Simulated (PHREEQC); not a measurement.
Part of a PHREEQC output (ion-association model, phreeqc.dat) (species under 1e-09 mol/kgw left out):

```
Initial solution 1.

-----------------------------Solution composition------------------------------

	Elements           Molality       Moles

	Br                2.400e-02   2.400e-02
	Ca                4.700e-05   4.700e-05
	Cl                2.309e-02   2.309e-02
	Na                2.300e-02   2.300e-02
	S(6)              2.000e-01   2.000e-01
	Zn                1.200e-02   1.200e-02

----------------------------Description of solution----------------------------

                                       pH  =   0.740      Charge balance
                                       pe  =   4.000
    Specific Conductance (µS/cm,  25°C)  = 74381
                        Density (g/cm³)  =   1.01242
                               Volume (L)  =   1.01111
                        Activity of water  =   0.991
                 Ionic strength (mol/kgw)  =   3.082e-01
                       Mass of water (kg)  =   1.000e+00
                 Total alkalinity (eq/kg)  =  -4.000e-01
                       Temperature (°C)  =  25.00
                  Electrical balance (eq)  =   2.825e-11
 Percent error, 100*(Cat-|An|)/(Cat+|An|)  =   0.00
                               Iterations  =  10
                                  Total H  = 1.114124e+02
                                  Total O  = 5.630622e+01

----------------------------Distribution of species----------------------------

                                               Log       Log       Log    mole V
   Species          Molality    Activity  Molality  Activity     Gamma  cm³/mol

   H+              2.330e-01   1.821e-01    -0.633    -0.740    -0.107      0.00
   H2O             5.551e+01   9.913e-01     1.744    -0.004     0.000     18.07
Br            2.400e-02
   Br-             2.399e-02   1.574e-02    -1.620    -1.803    -0.183     25.02
   ZnBr+           1.167e-05   8.557e-06    -4.933    -5.068    -0.135     (0)
   ZnBr2           4.995e-08   5.362e-08    -7.302    -7.271     0.031     (0)
Ca            4.700e-05
   Ca+2            2.466e-05   7.087e-06    -4.608    -5.150    -0.542    -17.05
   CaHSO4+         1.422e-05   1.043e-05    -4.847    -4.982    -0.135     (0)
   CaSO4           8.115e-06   8.712e-06    -5.091    -5.060     0.031      7.50
Cl            2.309e-02
   Cl-             2.296e-02   1.570e-02    -1.639    -1.804    -0.165     18.56
   ZnCl+           1.274e-04   8.735e-05    -3.895    -4.059    -0.164    -14.72
   ZnCl2           1.338e-06   1.436e-06    -5.874    -5.843     0.031    102.03
   ZnCl3-          3.688e-08   2.530e-08    -7.433    -7.597    -0.164     15.09
Na            2.300e-02
   Na+             2.222e-02   1.621e-02    -1.653    -1.790    -0.137     -0.80
   NaSO4-          7.798e-04   5.615e-04    -3.108    -3.251    -0.143     18.60
S(6)          2.000e-01
   HSO4-           1.669e-01   1.224e-01    -0.777    -0.912    -0.135     40.74
   SO4-2           2.782e-02   6.913e-03    -1.556    -2.160    -0.605     16.49
   ZnSO4           3.120e-03   3.350e-03    -2.506    -2.475     0.031     21.71
   NaSO4-          7.798e-04   5.615e-04    -3.108    -3.251    -0.143     18.60
   Zn(SO4)2-2      6.522e-04   1.882e-04    -3.186    -3.725    -0.540     -8.87
   CaHSO4+         1.422e-05   1.043e-05    -4.847    -4.982    -0.135     (0)
   CaSO4           8.115e-06   8.712e-06    -5.091    -5.060     0.031      7.50
Zn            1.200e-02
   Zn+2            8.087e-03   2.067e-03    -2.092    -2.685    -0.592    -24.36
   ZnSO4           3.120e-03   3.350e-03    -2.506    -2.475     0.031     21.71
   Zn(SO4)2-2      6.522e-04   1.882e-04    -3.186    -3.725    -0.540     -8.87
   ZnCl+           1.274e-04   8.735e-05    -3.895    -4.059    -0.164    -14.72
   ZnBr+           1.167e-05   8.557e-06    -4.933    -5.068    -0.135     (0)
   ZnCl2           1.338e-06   1.436e-06    -5.874    -5.843     0.031    102.03
   ZnBr2           4.995e-08   5.362e-08    -7.302    -7.271     0.031     (0)
   ZnCl3-          3.688e-08   2.530e-08    -7.433    -7.597    -0.164     15.09

------------------------------Saturation indices-------------------------------

  Phase               SI** log IAP   log K(298 K,   1 atm)

  Gypsum           -2.74     -7.32   -4.58  CaSO4:2H2O
  H2(g)            -9.53    -12.63   -3.10  H2
  H2O(g)           -1.51     -0.00    1.50  H2O
  Halite           -5.16     -3.59    1.57  NaCl
  O2(g)           -64.24    -67.13   -2.89  O2
  Zn(OH)2(e)      -12.71     -1.21   11.50  Zn(OH)2

**For a gas, SI = log10(fugacity). Fugacity = pressure * phi / 1 atm.
  For ideal gases, phi = 1.
```

### Question
What share of the Zn does its main species hold, and what mean charge does dissolved Zn carry?

### Answer
Zn+2 holds 67 % of the Zn; over all its species the charge per Zn is 1.25.

No solid was allowed to form. Complexes and solids missing from the database can't appear. Rows of some solids may be left out of the saturation table. The pe isn't typed and stays at its default of 4, so the indices of metals, sulfur and redox gases mean little.
